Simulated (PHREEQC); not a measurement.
# Acid mine or pickling water

Synthetic water in mg/L, 24 °C, pH 2.4, pe 8.5:

```json
[
 {"constituent": "Na", "mg/L": "316"},
 {"constituent": "K", "mg/L": "24.8"},
 {"constituent": "Ca", "mg/L": "218"},
 {"constituent": "Mg", "mg/L": "114"},
 {"constituent": "Cl", "mg/L": "140"},
 {"constituent": "S(6) as SO4", "mg/L": "1840"},
 {"constituent": "O(0) (dissolved oxygen)", "mg/L": "1.16"},
 {"constituent": "Sr", "mg/L": "44"},
 {"constituent": "Cd", "mg/L": "29.3"}
]
```

Valence states are taken as typed.

All values are PHREEQC results (ion-association model, phreeqc.dat), not measurements.

Each row changes one thing in this solution. Precipitation was switched off in this run.

```tsv
case	ionic strength (mol/kgw)	SO4-2 (mol/kgw)	Ca+2 (mol/kgw)	Mg+2 (mol/kgw)	HSO4- (mol/kgw)	MgSO4 (mol/kgw)	SI of Gypsum (CaSO4:2H2O)	SI of Halite (NaCl)
as made	0.0517	0.0123	0.00369	0.00291	0.00261	0.00179	-0.43	-6.02
temperature from 24 to 65 °C at the same typed pH	0.0453	0.00912	0.00374	0.00223	0.00524	0.00247	-0.48	-6.06
all concentrations times 2 at the same typed pH	0.0959	0.0237	0.00669	0.00517	0.00434	0.00426	-0.04	-5.47
```

Some of these states are supersaturated (in Celestite, for instance). Constants without temperature data keep their 25 °C values here.
